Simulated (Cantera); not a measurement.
Standard-state values (1 bar) from the NASA 1993 polynomials, evaluated with Cantera. Values are per mole of reaction as written; species without (g) are pure solids or liquids, kept so even where they would boil at 1 bar.

Q: Between 300 and 1475 K, where is each reaction favourable under standard conditions?
- 2 Li₂O + O₂(g) + 2 H₂(g) ⇌ 4 LiOH

A: 
- 2 Li₂O + O₂(g) + 2 H₂(g) ⇌ 4 LiOH: ΔG° is -631 kJ at 300 K and -322 kJ at 1475 K; it stays negative (K > 1). ΔH° is -593 kJ and ΔS° -184 J/K at 1475 K.
